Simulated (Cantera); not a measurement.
A perfectly stirred reactor is fed with CH4 : O2 : N2 = 1 : 1.54 : 5.78 (molar parts), at 1.20 bar; it is adiabatic with a 300 K inlet, and is followed from long to short residence time, starting on the burning branch (τ in s: 0.33, 0.13, 0.055, 0.023, 0.0094, 0.0039, 0.0016, 0.00066, 0.00027, 0.00011, 4.7e-05, 1.9e-05, 7.9e-06).

Detailed kinetics in Cantera: GRI-Mech 3.0 (53 species, 325 reactions).

**Question.** What does this change do: pressure from 1.20 bar to 10.0 bar?

**Answer.** 
```csv
quantity,before,after
"blow-out, bracketed by the residence times tried","burning at 0.270 ms, out at 0.110 ms","burning at 0.270 ms, out at 0.110 ms"
x(CH4) at τ = 0.330 s,3.48e-5,8.77e-5
x(O2) at τ = 0.330 s,4.56e-5,1.76e-5
x(C2H4) at τ = 0.330 s,1.53e-8,2.57e-8
x(CH2O) at τ = 0.330 s,7.04e-7,4.20e-7
x(H2O2) at τ = 0.330 s,2.93e-9,1.80e-9
x(CH4) at τ = 1.60 ms,0.000328,0.00304
x(O2) at τ = 1.60 ms,0.00176,0.00228
x(C2H4) at τ = 1.60 ms,2.43e-6,5.58e-5
x(CH2O) at τ = 1.60 ms,2.25e-5,3.41e-5
x(H2O2) at τ = 1.60 ms,6.03e-8,1.46e-7
```

**Question.** What does this change do: 0.36 parts CO2 added?

**Answer.** 
```csv
quantity,before,after
"blow-out, bracketed by the residence times tried","burning at 0.270 ms, out at 0.110 ms","burning at 0.660 ms, out at 0.270 ms"
x(CH4) at τ = 0.330 s,3.48e-5,5.74e-5
x(O2) at τ = 0.330 s,4.56e-5,6.93e-5
x(C2H4) at τ = 0.330 s,1.53e-8,4.77e-8
x(CH2O) at τ = 0.330 s,7.04e-7,1.14e-6
x(H2O2) at τ = 0.330 s,2.93e-9,2.83e-9
x(CH4) at τ = 1.60 ms,0.000328,0.000500
x(O2) at τ = 1.60 ms,0.00176,0.00258
x(C2H4) at τ = 1.60 ms,2.43e-6,5.71e-6
x(CH2O) at τ = 1.60 ms,2.25e-5,3.30e-5
x(H2O2) at τ = 1.60 ms,6.03e-8,7.61e-8
```
